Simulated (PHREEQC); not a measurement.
PHREEQC input (ion-association model, phreeqc.dat):

```
SOLUTION 1
  temp 20
  units mol/kgw
  pH 7 charge
  S(-2) 0.21
  Na 0.422
  Cl 0.002
END
```

Output (species under 1e-10 mol/kgw left out):

```
Initial solution 1.

-----------------------------Solution composition------------------------------

	Elements           Molality       Moles

	Cl                2.000e-03   2.000e-03
	Na                4.220e-01   4.220e-01
	S(-2)             2.100e-01   2.100e-01

----------------------------Description of solution----------------------------

                                       pH  =  12.844      Charge balance
                                       pe  =   4.000
    Specific Conductance (µS/cm,  20°C)  = 32070
                        Density (g/cm³)  =   1.01499
                               Volume (L)  =   1.00284
                        Activity of water  =   0.988
                 Ionic strength (mol/kgw)  =   5.565e-01
                       Mass of water (kg)  =   1.000e+00
                 Total alkalinity (eq/kg)  =   4.200e-01
                       Temperature (°C)  =  20.00
                  Electrical balance (eq)  =  -1.036e-12
 Percent error, 100*(Cat-|An|)/(Cat+|An|)  =  -0.00
                               Iterations  =   9
                                  Total H  = 1.111634e+02
                                  Total O  = 5.558170e+01

----------------------------Distribution of species----------------------------

                                               Log       Log       Log    mole V
   Species          Molality    Activity  Molality  Activity     Gamma  cm³/mol

   OH-             7.549e-02   4.727e-02    -1.122    -1.325    -0.203     -3.08
   H2O             5.551e+01   9.879e-01     1.744    -0.005     0.000     18.05
Cl            2.000e-03
   Cl-             2.000e-03   1.290e-03    -2.699    -2.889    -0.190     18.54
Na            4.220e-01
   Na+             4.220e-01   3.034e-01    -0.375    -0.518    -0.143     -0.83
S(-2)         2.100e-01
   S-2             1.345e-01   2.816e-02    -0.871    -1.550    -0.679     (0)
   HS-             7.549e-02   4.727e-02    -1.122    -1.325    -0.203     20.99
   H2S             6.088e-08   6.920e-08    -7.216    -7.160     0.056     37.14

------------------------------Saturation indices-------------------------------

  Phase               SI** log IAP   log K(293 K,   1 atm)

  H2(g)           -33.73    -36.82   -3.09  H2
  H2O(g)           -1.64     -0.01    1.63  H2O
  H2S(g)           -6.16    -14.17   -8.00  H2S
  Halite           -4.97     -3.41    1.57  NaCl
  O2(g)           -17.54    -20.40   -2.85  O2
  Sulfur           21.53     26.53    5.00  S

**For a gas, SI = log10(fugacity). Fugacity = pressure * phi / 1 atm.
  For ideal gases, phi = 1.
```

Precipitation was switched off in this run. Complexes and solids missing from the database can't appear. With this much S-2 the pH rests on the database's HS-/S-2 constant; if that pK is higher, the solution is more alkaline. The database's pK near 12.9 for HS-/S-2 is now thought far too low, so its S-2 is overstated. Rows of some solids may be left out of the saturation table. The pe isn't typed and stays at its default of 4, so the indices of metals, sulfur and redox gases mean little. The printed density leaves out species that have no molar volume in the database.
